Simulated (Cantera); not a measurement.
A closed system holds: 1 mol TEOS, a varied amount of O2, 8.9 mol H2, 0.37 mol CO2, held at 10.0 Pa.

These are equilibrium values from Cantera (NASA tables, ideal gas, pure condensed phases), not measurements of a reactor. Candidate condensed phases: C, C6H6, C7H8, C8H18, H2O, Si, SiC, SiO2; 123 gas species. The feed counts by its element totals alone. Mutual solubility and eutectic melting of coexisting phases are not modelled. The tables hold silica as quartz up to 1696 K and as liquid above; real silica turns to tridymite and cristobalite and melts near 1996 K. Kinetics and transport are ignored.

Task: What condenses at these points (T in K, n(O2) in mol): (1573, 0.63); (2023, 1.3); (1573, 2.7); (2173, 1.7); (1273, 2.7); (1723, 2.7); (2173, 0.63); (1573, 2.1)?

Result: 
```tsv
T (K)	n(O2) in mol	condensed phases	Si condensed (%)
1573	0.63	C + SiC	98.4
2023	1.3	C	0.0
1573	2.7	SiO2	58.5
2173	1.7	C	0.0
1273	2.7	SiC + SiO2	88.4
1723	2.7	gas only	0.0
2173	0.63	C	0.0
1573	2.1	SiC	21.5
```
